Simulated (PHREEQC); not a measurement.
Dissolve 130 mmol/kgw FeCl3, 0.044 mmol/kgw ZnCl2, 19 mmol/kgw NaHCO3 and 3 mmol/kgw NaCl at 20 °C. Closed to the air; pH follows from the charge balance.

All values are PHREEQC results (ion-association model, wateq4f.dat), not measurements.

Task: Give the saturation index SI = log(IAP/K) of Halite (NaCl), Hematite (Fe2O3), Fe(OH)3(a) (Fe(OH)3), Goethite (FeOOH), before anything precipitates. Which could form?

Result: Halite -4.09; Hematite +10.78; Fe(OH)3(a) -1.32; Goethite +4.40. Supersaturated: Hematite, Goethite. (pH 2.06.)
